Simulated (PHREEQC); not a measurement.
## Ultrapure water in contact with air or piping

Synthetic water in mg/L, 25 °C, pH 5.78, pe 11.2: Na 0.05; K 0.0252; Ca 0.0268; Mg 0.0123; Cl 0.107; S(6) as SO4 0.0216; Alkalinity as HCO3 0.103; Ba 0.00259; Pb 0.000374; O(0) (dissolved oxygen) 0.000554; Li 0.000103.

Valence states are taken as typed.

Model: ion-association model, phreeqc.dat, run in PHREEQC.

Each row changes one thing in this solution. No solid was allowed to form.

```csv
case,ionic strength (mol/kgw),CO2 (mol/kgw),HCO3- (mol/kgw),CO3-2 (mol/kgw),HSO4- (mol/kgw),CaHCO3+ (mol/kgw),SI of Barite (BaSO4),SI of Pb(OH)2 (Pb(OH)2)
as made,8.27e-6,1.24e-5,3.35e-6,9.55e-11,3.59e-11,2.82e-11,-4.54,-5.35
temperature from 25 to 15 °C at the same typed pH,8.27e-6,1.45e-5,3.35e-6,7.60e-11,…,…,-4.44,-5.70
Cl from 0.107 to 0.214 mg/L,9.79e-6,1.24e-5,3.35e-6,9.56e-11,3.59e-11,2.81e-11,-4.54,-5.35
pH from 5.78 to 5.5 at the same alkalinity,9.78e-6,3.44e-5,4.86e-6,7.28e-11,6.83e-11,4.08e-11,-4.54,-5.90
all concentrations times 4 at the same typed pH,2.81e-5,3.12e-5,8.41e-6,2.42e-10,1.42e-10,2.80e-10,-3.35,-4.75
```

Problem. Some entries are withheld; supply them.

Solution. 
- temperature from 25 to 15 °C at the same typed pH, HSO4- (mol/kgw): 2.91e-11
- temperature from 25 to 15 °C at the same typed pH, CaHCO3+ (mol/kgw): 2.33e-11

Species that the database lacks are ignored.
